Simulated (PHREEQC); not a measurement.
Synthetic water in mmol/kgw, 20 °C, pH 8.13, pe 11.3:

| constituent | mmol/kgw |
|---|---|
| Na | 55.9 |
| K | 0.385 |
| Ca | 11.2 |
| Mg | 1 |
| Cl | 51.5 |
| S(6) | 14.2 |
| Alkalinity (meq/kgw) | 0.0773 |
| N(5) | 2.42 |
| F | 0.177 |
| Li | 0.0973 |
| Ba | 0.02 |
| Br | 0.681 |
| Cd | 0.899 |

Valence states are taken as typed.

Equilibrium calculation in PHREEQC: ion-association model, wateq4f.dat.

```json
[
 {"quantity": "ionic strength (mol/kgw)", "before": "0.0955", "after": "0.0955"},
 {"quantity": "SO4-2 (mol/kgw)", "before": "0.0103", "after": "0.0103"},
 {"quantity": "Ca+2 (mol/kgw)", "before": "0.00867", "after": "0.00868"},
 {"quantity": "CaSO4 (mol/kgw)", "before": "0.00252", "after": "0.00252"},
 {"quantity": "NaSO4- (mol/kgw)", "before": "0.00103", "after": "0.00103"},
 {"quantity": "Mg+2 (mol/kgw)", "before": "0.000751", "after": "0.000751"},
 {"quantity": "SI of Gypsum (CaSO4:2H2O)", "before": "-0.29", "after": "-0.29"},
 {"quantity": "SI of Fluorite (CaF2)", "before": "+0.41", "after": "+0.41"}
]
```

**Question.** Which change was made?
(A) pH from 8.13 to 7.83 at the same alkalinity
(B) pH from 8.13 to 8.63 at the same alkalinity
(C) S(6) from 14.2 to 28.4 mmol/kgw

**Answer.** A, pH from 8.13 to 7.83 at the same alkalinity

This is a speciation only: nothing precipitates in the calculation. Some of these states are supersaturated (in Barite, Otavite, for instance).
